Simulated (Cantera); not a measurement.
A Cantera script and what it prints.

```python
import numpy as np
import cantera as ct

gas_names = """
    C CCL CCL2 CCL3 CCL4 CH CHCL CHCL3 CH2 CH2CL2 CH3 CH3CL CH4 C2 C2CL2 C2CL4 C2CL6 C2H C2HCL
    C2H2,acetylene C2H2,vinylidene C2H3,vinyl C2H4 C2H5 C2H6 C3 C3H3,propargyl C3H4,allene C3H4,propyne
    C3H4,cyclo- C3H5,allyl C3H6,propylene C3H6,cyclo- C3H7,n-propyl C3H7,i-propyl C3H8 C4 C4H2
    C4H4,1,3-cyclo- C4H6,butadiene C4H6,2-butyne C4H6,cyclo- C4H8,1-butene C4H8,cis2-buten
    C4H8,tr2-butene C4H8,isobutene C4H8,cyclo- C4H9,n-butyl C4H9,i-butyl C4H9,s-butyl C4H9,t-butyl
    C4H10,isobutane C4H10,n-butane C5 C5H6,1,3cyclo- C5H8,cyclo- C5H10,1-pentene C5H10,cyclo-
    C5H11,pentyl C5H11,t-pentyl C5H12,n-pentane C5H12,i-pentane CH3C(CH3)2CH3 C6H2 C6H5,phenyl C6H6
    C6H10,cyclo- C6H12,1-hexene C6H12,cyclo- C6H13,n-hexyl C7H7,benzyl C7H8 C7H14,1-heptene
    C7H15,n-heptyl C7H16,n-heptane C8H8,styrene C8H10,ethylbenz C8H16,1-octene C8H17,n-octyl
    C8H18,isooctane C8H18,n-octane C9H19,n-nonyl C10H8,naphthale C10H21,n-decyl C12H9,o-bipheny
    C12H10,bipheny CL CL2 H HCL H2 Si SiC SiC2 SiC4H12 SiCL SiCL2 SiCL3 SiCL4 SiH SiHCL3 SiH2 SiH2CL2
    SiH3 SiH3CL SiH4 Si2 Si2C Si3
""".split()
cond_names = """
    C(gr) C6H6(L) C7H8(L) C8H18(L),n-octa Si(cr) Si(L) SiC(b)
""".split()


def load(file, names, dense=False):
    # The tables refer to 1 bar. Condensed volumes are neglected.
    table = {s.name: s for s in ct.Species.list_from_file(file)}
    out = []
    for n in names:
        d = dict(table[n].input_data)
        d["thermo"] = dict(d["thermo"], **{"reference-pressure": 1e5})
        if dense:
            d["equation-of-state"] = {"model": "constant-volume", "density": "1e6 g/cm^3"}
        out.append(ct.Species.from_dict(d))
    return out


gas = ct.Solution(thermo="ideal-gas", species=load("nasa_gas.yaml", gas_names))
cond = {s.name: ct.Solution(thermo="fixed-stoichiometry", species=[s], name=s.name)
        for s in load("nasa_condensed.yaml", cond_names, dense=True)}
atoms = {
    '(CH3)2SiCl2': {'C': 2, 'H': 6, 'Si': 1, 'CL': 2},
    'C3H8': {'C': 3, 'H': 8},
    'H2': {'H': 2},
    'CH4': {'C': 1, 'H': 4},
}
top_T = {'C(gr)': 4500, 'SiC(b)': 3050}  # K; cautious upper limits of use, not melting points


def equilibrate(T, P, feed):
    n = {}
    for name, mol in feed.items():
        for a, k in atoms[name].items():
            n[a] = n.get(a, 0.0) + k * mol
    gas.TPX = T, P, n
    mass = sum(n.values()) * gas.mean_molecular_weight
    gas.equilibrate("TP")
    valid = [c for c in cond.values() if c.min_temp <= T <= top_T.get(c.name, c.max_temp)]
    mix = ct.Mixture([(gas, mass / gas.mean_molecular_weight)] + [(c, 0.0) for c in valid])
    mix.T, mix.P = T, P
    mix.equilibrate("TP", solver="vcs", rtol=1e-11, max_steps=5000)
    return mix


results = []
feed = {'(CH3)2SiCl2': 1, 'C3H8': 0.0066, 'H2': 11, 'CH4': 0.12}  # mol
T = 2400  # K
P = 1200  # Pa
mix = equilibrate(T, P, feed)
results.append((T, P, feed, dict(zip(mix.species_names, mix.species_moles))))
print(gas.report(threshold=1e-05))
for i in range(1, mix.n_phases):
    print(f"{mix.phase(i).name:16s} {mix.phase_moles(i):12.5e} mol")
```

It prints:

```
       temperature   2400 K
          pressure   1200 Pa
           density   0.00046146 kg/m^3
  mean mol. weight   7.6736 kg/kmol
   phase of matter   gas

                          1 kg             1 kmol
                     ---------------   ---------------
          enthalpy        1.3921e+07        1.0682e+08  J
   internal energy         1.132e+07        8.6865e+07  J
           entropy             31968        2.4531e+05  J/K
    Gibbs function       -6.2804e+07       -4.8193e+08  J
 heat capacity c_p            4399.1             33757  J/K
 heat capacity c_v            3315.6             25442  J/K

                      mass frac. Y      mole frac. X     chem. pot. / RT
                     ---------------   ---------------   ---------------
               C2H        0.00016058        4.9231e-05           -18.756
    C2H2,acetylene          0.016898           0.00498           -31.174
              C4H2         9.318e-05        1.4283e-05           -37.511
                CL          0.053524          0.011586           -25.919
                 H          0.016121           0.12273           -12.418
               HCL           0.44926          0.094558           -38.337
                H2           0.18767           0.71433           -24.836
                Si           0.12449          0.034014           -8.5634
              SiC2          0.044336         0.0065291           -14.901
              SiCL          0.020507         0.0024767           -34.482
             SiCL2          0.048512         0.0037607           -60.401
               SiH          0.003695        0.00097458           -20.981
              SiH2        0.00036905        9.4082e-05           -33.399
               Si2         0.0010677        0.00014586           -17.127
              Si2C          0.033019         0.0037162           -20.296
     [  +94 minor]        0.00028163        4.5497e-05

C(gr)             1.63303e+00 mol
Si(L)             0.00000e+00 mol
SiC(b)            4.26845e-02 mol
```

Method: chemical equilibrium by Gibbs-energy minimisation in Cantera with the NASA 1993 tables (ideal gas, pure condensed phases). The feed counts by its element totals alone. The tables' values for SiCl are old estimates; treat these amounts as uncertain. Gases not in the tables: Si2H6 and higher silanes.
